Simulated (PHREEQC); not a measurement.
Model water analysis in mmol/kgw, 95 °C, pH 6.53, pe 11.8:

```json
[
 {"constituent": "Na", "mmol/kgw": "347"},
 {"constituent": "K", "mmol/kgw": "0.507"},
 {"constituent": "Ca", "mmol/kgw": "49.3"},
 {"constituent": "Mg", "mmol/kgw": "26"},
 {"constituent": "Cl", "mmol/kgw": "513"},
 {"constituent": "S(6)", "mmol/kgw": "2.24"},
 {"constituent": "Alkalinity (meq/kgw)", "mmol/kgw": "0.051"},
 {"constituent": "Si", "mmol/kgw": "0.805"},
 {"constituent": "O(0) (counted as O atoms)", "mmol/kgw": "0.52"}
]
```

Valence states are taken as typed.

All values are PHREEQC results (ion-association model, wateq4f.dat), not measurements.

Problem. Give the saturation index SI = log(IAP/K) of Gypsum (CaSO4:2H2O), SiO2(a) (SiO2), before anything precipitates. Which could form?

Solution. Gypsum -1.08; SiO2(a) -0.78. All of them are undersaturated. (pH 6.53.)

Away from 25 °C the constants follow the database's enthalpies or fits; those with neither stay at their 25 °C values.

A positive SI says that a solid can form, not how fast.
